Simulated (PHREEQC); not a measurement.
PHREEQC input (ion-association model, wateq4f.dat):

```
SOLUTION 1
  temp 20
  units mol/kgw
  pH 7 charge
  S(6) 0.1543
  Cu(2) 0.0013
  Mn(2) 0.057
END
```

Output:

```
Initial solution 1.

-----------------------------Solution composition------------------------------

	Elements           Molality       Moles

	Cu(2)             1.300e-03   1.300e-03
	Mn(2)             5.700e-02   5.700e-02
	S(6)              1.543e-01   1.543e-01

----------------------------Description of solution----------------------------

                                       pH  =   1.122      Charge balance
                                       pe  =   4.000
                        Activity of water  =   0.995
                 Ionic strength (mol/kgw)  =   2.512e-01
                       Mass of water (kg)  =   1.000e+00
                 Total alkalinity (eq/kg)  =  -1.920e-01
                       Temperature (°C)  =  20.00
                  Electrical balance (eq)  =   3.839e-14
 Percent error, 100*(Cat-|An|)/(Cat+|An|)  =   0.00
                               Iterations  =  10
                                  Total H  = 1.112044e+02
                                  Total O  = 5.612342e+01

----------------------------Distribution of species----------------------------

                                               Log       Log       Log    mole V
   Species          Molality    Activity  Molality  Activity     Gamma  cm³/mol

   H+              9.553e-02   7.549e-02    -1.020    -1.122    -0.102      0.00
   OH-             1.296e-13   8.950e-14   -12.887   -13.048    -0.161     (0)
   H2O             5.551e+01   9.951e-01     1.744    -0.002     0.000     18.05
Cu(2)         1.300e-03
   Cu+2            8.124e-04   2.507e-04    -3.090    -3.601    -0.511     (0)
   CuSO4           4.876e-04   5.167e-04    -3.312    -3.287     0.025     (0)
   CuOH+           4.700e-11   3.304e-11   -10.328   -10.481    -0.153     (0)
   Cu2(OH)2+2      9.614e-16   2.884e-16   -15.017   -15.540    -0.523     (0)
   Cu(OH)2         8.589e-16   9.101e-16   -15.066   -15.041     0.025     (0)
   Cu(OH)3-        9.768e-28   7.229e-28   -27.010   -27.141    -0.131     (0)
   Cu(OH)4-2       6.339e-39   1.901e-39   -38.198   -38.721    -0.523     (0)
H(0)          8.010e-14
   H2              4.005e-14   4.243e-14   -13.397   -13.372     0.025     (0)
Mn(2)         5.700e-02
   Mn+2            3.822e-02   1.179e-02    -1.418    -1.928    -0.511     (0)
   MnSO4           1.878e-02   1.990e-02    -1.726    -1.701     0.025     (0)
   MnOH+           3.637e-12   2.640e-12   -11.439   -11.578    -0.139     (0)
   Mn(OH)3-        5.899e-34   4.281e-34   -33.229   -33.368    -0.139     (0)
O(0)          0.000e+00
   O2              0.000e+00   0.000e+00   -67.306   -67.281     0.025     (0)
S(6)          1.543e-01
   HSO4-           9.647e-02   6.897e-02    -1.016    -1.161    -0.146     (0)
   SO4-2           3.856e-02   1.046e-02    -1.414    -1.981    -0.567     (0)
   MnSO4           1.878e-02   1.990e-02    -1.726    -1.701     0.025     (0)
   CuSO4           4.876e-04   5.167e-04    -3.312    -3.287     0.025     (0)

------------------------------Saturation indices-------------------------------

  Phase               SI** log IAP   log K(293 K,   1 atm)

  Antlerite       -16.59     -8.30    8.29  Cu3(OH)4SO4
  Birnessite      -33.05     10.56   43.60  MnO2
  Brochantite     -25.00     -9.66   15.34  Cu4(OH)6SO4
  Chalcanthite     -2.93     -5.59   -2.66  CuSO4:5H2O
  Cu(OH)2         -10.19     -1.36    8.83  Cu(OH)2
  CuOCuSO4        -18.92     -6.94   11.97  CuO:CuSO4
  CuSO4            -8.82     -5.58    3.24  CuSO4
  H2(g)           -10.24    -13.37   -3.13  H2
  H2O(g)           -1.64     -0.00    1.64  H2O
  Hausmannite     -51.10     11.18   62.29  Mn3O4
  Langite         -26.95     -9.67   17.29  Cu4(OH)6SO4:H2O
  Manganite       -19.91      5.43   25.34  MnOOH
  MnSO4            -6.77     -3.91    2.86  MnSO4
  Nsutite         -32.01     10.56   42.56  MnO2
  O2(g)           -64.43    -67.28   -2.85  O2
  Pyrochroite     -14.89      0.31   15.20  Mn(OH)2
  Pyrolusite      -31.64     10.56   42.19  MnO2
  Tenorite         -9.17     -1.36    7.81  CuO

**For a gas, SI = log10(fugacity). Fugacity = pressure * phi / 1 atm.
  For ideal gases, phi = 1.
```

This is a speciation only: nothing precipitates in the calculation. Rows of some solids may be left out of the saturation table. The pe isn't typed and stays at its default of 4, so the indices of metals, sulfur and redox gases mean little.
